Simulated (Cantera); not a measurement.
Cantera with NASA thermochemical tables; ideal gases at 1 bar, condensed phases pure. Values are per mole of reaction as written; species without (g) are pure solids or liquids, kept so even where they would boil at 1 bar.

NF₃(g) + Al = N(g) + AlF₃(g)

```csv
T (K),ΔH° (kJ),ΔS° (J/K),ΔG° (kJ),log10 K,condensed phases
300,-604.9,140.9,-647.2,112.69,Al(s)
2050,-633.2,115.9,-870.8,22.19,Al(l)
2100,-634.0,115.5,-876.6,21.80,Al(l)
2150,…,…,…,…,Al(l)
2200,-635.5,114.8,-888.1,21.09,Al(l)
2250,-636.3,114.5,-893.8,20.75,Al(l)
2300,-637.0,114.1,-899.6,20.43,Al(l)
2350,-637.8,113.8,-905.3,20.12,Al(l)
2400,…,…,…,…,Al(l)
2450,-639.4,113.2,-916.6,19.54,Al(l)
```

Q: Some entries are withheld; supply them.

A: 
- 2150, ΔH° (kJ): -634.7
- 2150, ΔS° (J/K): 115.2
- 2150, ΔG° (kJ): -882.4
- 2150, log10 K: 21.44
- 2400, ΔH° (kJ): -638.6
- 2400, ΔS° (J/K): 113.5
- 2400, ΔG° (kJ): -910.9
- 2400, log10 K: 19.83
